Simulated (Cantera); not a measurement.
Input: 1 mol HMDSO, a varied amount of NO, held at 8.30 Pa.

Method: chemical equilibrium by Gibbs-energy minimisation in Cantera with the NASA 1993 tables (ideal gas, pure condensed phases). Candidate condensed phases: C, C6H6, C7H8, C8H18, H2O, Si, SiC, SiO2, Si2N2O, Si3N4; 151 gas species. The feed counts by its element totals alone. Mutual solubility and eutectic melting of coexisting phases are not modelled. The tables hold silica as quartz up to 1696 K and as liquid above; real silica turns to tridymite and cristobalite and melts near 1996 K. Equilibrium is a limit: real reactors are often held back by kinetics, nucleation or transport.

Problem. What condenses at these points (T in K, n(NO) in mol): (1075, 17); (1275, 4.8); (1325, 9.6); (1325, 2.4); (1225, 2.4); (1125, 7.2); (1525, 4.8); (1225, 21)?

Solution. 
```
T (K)  n(NO) in mol  condensed phases  Si condensed (%)
-----  ------------  ----------------  ----------------
1075             17              SiO2             100.0
1275            4.8  C + SiC + Si2N2O              99.8
1325            9.6              SiO2             100.0
1325            2.4           C + SiC              99.9
1225            2.4        C + Si2N2O             100.0
1125            7.2     SiO2 + Si2N2O             100.0
1525            4.8               SiC              55.0
1225             21              SiO2             100.0
```
